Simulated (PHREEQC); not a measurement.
A made-up water analysis in mg/kgw, 25 °C, pH 2.92, pe 12.6: Na 1150; K 118; Ca 54.7; Mg 285; Cl 176; S(6) as SO4 4580; Al 208; O(0) (dissolved oxygen) 8.32; Sr 7.32.

Valence states are taken as typed.

All values are PHREEQC results (ion-association model, wateq4f.dat), not measurements.

Task: Give the saturation index SI = log(IAP/K) of Al(OH)3(a) (Al(OH)3), Epsomite (MgSO4:7H2O), Gibbsite (Al(OH)3), AlumK (KAl(SO4)2:12H2O), Mirabilite (Na2SO4:10H2O), Halite (NaCl), before anything precipitates. Which could form?

Result: Al(OH)3(a) -5.95; Epsomite -2.47; Gibbsite -3.26; AlumK -5.39; Mirabilite -3.74; Halite -5.44. All of them are undersaturated. (pH 2.92.)
